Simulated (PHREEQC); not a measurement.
0.037 g of hydrous ferric oxide (600 m²/g; 0.2 weak and 0.005 strong sites per Fe, Dzombak-Morel constants, diffuse double layer) in 1 kg of water with 0.001 mol/kgw of an inert sodium salt and 3.7e-05 mol/kgw BaCl2 and 0.0002 mol/kgw CuSO4, at 25 °C; the pH is set by adding NaOH or the inert anion's acid. Oxygen is held at 0.21 atm. No CO2 enters from the air. Precipitation was switched off in this run.

Base run: PHREEQC, ion-association model, wateq4f.dat. Each further column changes one thing. The table gives S sorbed (%).

```csv
pH,base,no electrostatic term (-no_edl),background salt from 0.001 to 0.0001 mol/kgw,oxide from 0.037 to 0.18 g/kgw
3,20.0,0.0,20.2,91.9
3.75,19.8,0.0,20.1,90.3
4.88,16.9,0.0,17.1,74.2
5.62,13.5,0.0,13.7,58.9
6.38,12.5,0.0,12.8,47.8
7.12,11.4,0.0,11.7,34.5
8.25,1.9,0.0,2.1,3.7
9,0.1,0.0,0.1,0.2
```

In at least one series the solution becomes supersaturated in solids that the run did not let form, among them Barite, Cu(OH)2, Brochantite, Antlerite, Atacamite. The database's constant for dissolved Cu(OH)2 is higher than later reviews accept. The oxide is taken as insoluble; below pH 4 it would dissolve.
